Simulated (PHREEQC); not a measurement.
PHREEQC input (ion-association model, wateq4f.dat):

```
SOLUTION 1
  temp 25
  units mmol/kgw
  pH 7 charge
  F 56.84
  N(-3) 28
  Si 0.14
  As(5) 0.85
  Cl 6.2
END
```

Output:

```
Initial solution 1.

-----------------------------Solution composition------------------------------

	Elements           Molality       Moles

	As(5)             8.500e-04   8.500e-04
	Cl                6.200e-03   6.200e-03
	F                 5.684e-02   5.684e-02
	N(-3)             2.800e-02   2.800e-02
	Si                1.400e-04   1.400e-04

----------------------------Description of solution----------------------------

                                       pH  =   2.956      Charge balance
                                       pe  =   4.000
                        Activity of water  =   0.998
                 Ionic strength (mol/kgw)  =   2.940e-02
                       Mass of water (kg)  =   1.000e+00
                 Total alkalinity (eq/kg)  =  -3.589e-02
                       Temperature (°C)  =  25.00
                  Electrical balance (eq)  =  -1.929e-12
 Percent error, 100*(Cat-|An|)/(Cat+|An|)  =  -0.00
                               Iterations  =  11
                                  Total H  = 1.111615e+02
                                  Total O  = 5.550962e+01

----------------------------Distribution of species----------------------------

                                               Log       Log       Log    mole V
   Species          Molality    Activity  Molality  Activity     Gamma  cm³/mol

   H+              1.264e-03   1.106e-03    -2.898    -2.956    -0.058      0.00
   OH-             1.069e-11   9.037e-12   -10.971   -11.044    -0.073     (0)
   H2O             5.551e+01   9.985e-01     1.744    -0.001     0.000     18.07
As(5)         8.500e-04
   H2AsO4-         7.163e-04   6.095e-04    -3.145    -3.215    -0.070     (0)
   H3AsO4          1.336e-04   1.345e-04    -3.874    -3.871     0.003     (0)
   HAsO4-2         7.275e-08   3.812e-08    -7.138    -7.419    -0.281     (0)
   AsO4-3          3.302e-16   7.716e-17   -15.481   -16.113    -0.631     (0)
Cl            6.200e-03
   Cl-             6.200e-03   5.245e-03    -2.208    -2.280    -0.073     (0)
F             5.684e-02
   HF              2.775e-02   2.794e-02    -1.557    -1.554     0.003     (0)
   F-              1.993e-02   1.685e-02    -1.700    -1.774    -0.073     (0)
   HF2-            2.137e-03   1.806e-03    -2.670    -2.743    -0.073     (0)
   H2F2            2.021e-03   2.035e-03    -2.694    -2.692     0.003     (0)
   SiF6-2          1.400e-04   7.467e-05    -3.854    -4.127    -0.273     (0)
H(0)          1.720e-17
   H2              8.602e-18   8.661e-18   -17.065   -17.062     0.003     (0)
N(-3)         2.800e-02
   NH4+            2.800e-02   2.382e-02    -1.553    -1.623    -0.070     (0)
   NH3             1.227e-08   1.227e-08    -7.911    -7.911     0.000     (0)
O(0)          0.000e+00
   O2              0.000e+00   0.000e+00   -58.259   -58.256     0.003     (0)
Si            1.400e-04
   SiF6-2          1.400e-04   7.467e-05    -3.854    -4.127    -0.273     (0)
   H4SiO4          1.425e-12   1.434e-12   -11.846   -11.843     0.003     (0)
   H3SiO4-         2.254e-19   1.912e-19   -18.647   -18.718    -0.071     (0)
   H2SiO4-2        2.181e-29   1.176e-29   -28.661   -28.930    -0.268     (0)

------------------------------Saturation indices-------------------------------

  Phase               SI** log IAP   log K(298 K,   1 atm)

  As2O5(cr)       -15.97     -7.74    8.23  As2O5
  Chalcedony       -8.29    -11.84   -3.55  SiO2
  Cristobalite     -8.26    -11.84   -3.59  SiO2
  H2(g)           -13.91    -17.06   -3.15  H2
  H2O(g)           -1.51     -0.00    1.51  H2O
  NH3(g)           -9.68     -7.91    1.77  NH3
  O2(g)           -55.36    -58.26   -2.89  O2
  Quartz           -7.86    -11.84   -3.98  SiO2
  Silicagel        -8.82    -11.84   -3.02  SiO2
  SiO2(a)          -9.13    -11.84   -2.71  SiO2

**For a gas, SI = log10(fugacity). Fugacity = pressure * phi / 1 atm.
  For ideal gases, phi = 1.
```

Precipitation was switched off in this run. wateq4f.dat counts part of the HF as a dimer, H2F2, which phreeqc.dat doesn't know; its constant is uncertain. SiF6-2 is the database's only silicon fluoride. Rows of some solids may be left out of the saturation table. The pe isn't typed and stays at its default of 4, so the indices of metals, sulfur and redox gases mean little.
